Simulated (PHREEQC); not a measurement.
Part of a PHREEQC output (Pitzer model, pitzer.dat) (species under 1e-09 mol/kgw left out):

```
Initial solution 1.

-----------------------------Solution composition------------------------------

	Elements           Molality       Moles

	C(4)              1.700e-03   1.700e-03
	Cl                7.600e-03   7.600e-03
	Mg                3.800e-03   3.800e-03
	Na                1.090e-02   1.090e-02

----------------------------Description of solution----------------------------

                                       pH  =  11.736      Charge balance
                                       pe  =   4.000
    Specific Conductance (µS/cm,  25°C)  = 2487
                        Density (g/cm³)  =   0.99784
                               Volume (L)  =   1.00301
                        Activity of water  =   0.999
                 Ionic strength (mol/kgw)  =   1.934e-02
                       Mass of water (kg)  =   1.000e+00
                 Total alkalinity (eq/kg)  =   1.090e-02
                       Total CO2 (mol/kg)  =   1.700e-03
                       Temperature (°C)  =  25.00
                  Electrical balance (eq)  =   6.263e-14
 Percent error, 100*(Cat-|An|)/(Cat+|An|)  =   0.00
                               Iterations  =  15
                         Gamma iterations  =   3
                      Osmotic coefficient  =   0.94421
                         Density of water  =   0.99704
                                  Total H  = 1.110200e+02
                                  Total O  = 5.551884e+01

----------------------------Distribution of species----------------------------

                                                    MacInnes  MacInnes
                                MacInnes       Log       Log       Log    mole V
   Species          Molality    Activity  Molality  Activity     Gamma  cm³/mol

   OH-             6.398e-03   5.513e-03    -2.194    -2.259    -0.065     -3.99
   H2O             5.551e+01   9.995e-01     1.744    -0.000     0.000     18.07
C(4)          1.700e-03
   CO3-2           1.080e-03   5.951e-04    -2.967    -3.225    -0.259     -3.34
   MgCO3           5.938e-04   5.938e-04    -3.226    -3.226     0.000    -17.09
   HCO3-           2.603e-05   2.385e-05    -4.584    -4.622    -0.038     24.88
Cl            7.600e-03
   Cl-             7.600e-03   6.615e-03    -2.119    -2.179    -0.060     18.18
Mg            3.800e-03
   Mg+2            2.078e-03   1.177e-03    -2.682    -2.929    -0.247    -21.51
   MgOH+           1.128e-03   9.955e-04    -2.948    -3.002    -0.054     (0)
   MgCO3           5.938e-04   5.938e-04    -3.226    -3.226     0.000    -17.09
Na            1.090e-02
   Na+             1.090e-02   9.543e-03    -1.963    -2.020    -0.058     -1.32

------------------------------Saturation indices-------------------------------

  Phase               SI** log IAP   log K(298 K,   1 atm)

  Bischofite      -11.88     -7.29    4.59  MgCl2:6H2O
  Brucite           3.43     -7.45  -10.88  Mg(OH)2
  CO2(g)           -8.55    -10.02   -1.47  CO2
  H2O(g)           -1.50     -0.00    1.50  H2O
  Halite           -5.78     -4.20    1.58  NaCl
  Magnesite         1.68     -6.15   -7.83  MgCO3
  MgCl2_2H2O      -21.85     -7.29   14.56  MgCl2:2H2O
  MgCl2_4H2O      -14.27     -7.29    6.98  MgCl2:4H2O
  Nahcolite        -6.24    -16.98  -10.74  NaHCO3
  Natron           -6.44     -7.27   -0.82  Na2CO3:10H2O
  Trona           -12.86    -24.25  -11.38  Na3H(CO3)2:2H2O

**For a gas, SI = log10(fugacity). Fugacity = pressure * phi / 1 atm.
  For ideal gases, phi = 1.
```

Problem. What share of the Mg does its main species hold, and what mean charge does dissolved Mg carry?

Solution. Mg+2 holds 55 % of the Mg; over all its species the charge per Mg is 1.39.

This is a speciation only: nothing precipitates in the calculation. The solution is supersaturated, for example in Brucite, Magnesite (slow to form), so a real one may precipitate; this is no full list. Rows of some solids may be left out of the saturation table. The pe isn't typed and stays at its default of 4, so the indices of metals, sulfur and redox gases mean little. The printed conductance leaves out ions that have no diffusion coefficient in the database.
